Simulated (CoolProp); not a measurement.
A single-stage vapour-compression cycle with the fluid: evaporating at 268.15 K (dew point), condensing at 306.15 K (bubble point), superheat 0 K, subcooling 8 K, compressor efficiency 0.9, no pressure losses. The same conditions are run with several fluids, on thermodynamics alone (safety and materials aside).

The numbers come from the reference Helmholtz-energy equation of state of each fluid (R142b: Lemmon 2006; R227EA: Lemmon 2016; R115: Lemmon 2016; R152A: Outcalt 1996; R1123: Akasaka 2020; R404A: Lemmon 2003) in CoolProp. Blends and air are pseudo-pure fits.

| fluid | cooling COP | pressure ratio | discharge temperature (K) | refrigerating effect (kJ/kg) | volumetric capacity (kJ/m³) |
|---|---|---|---|---|---|
| R142b | 5.80 | 3.59 | 313.2 | 183 | 1030 |
| R227EA | 5.42 | 3.57 | 306.1 | 92.5 | 1220 |
| R115 | 5.24 | 2.95 | 306.2 | 79.2 | 2310 |
| R152A | 5.74 | 3.42 | 322.6 | 260 | 1820 |
| R1123 | 5.11 | 2.75 | 318.7 | 131 | 5430 |
| R404A | 5.24 | 3.02 | 313.0 | 127 | 3290 |

The compression ends wet for: R227EA; R115.
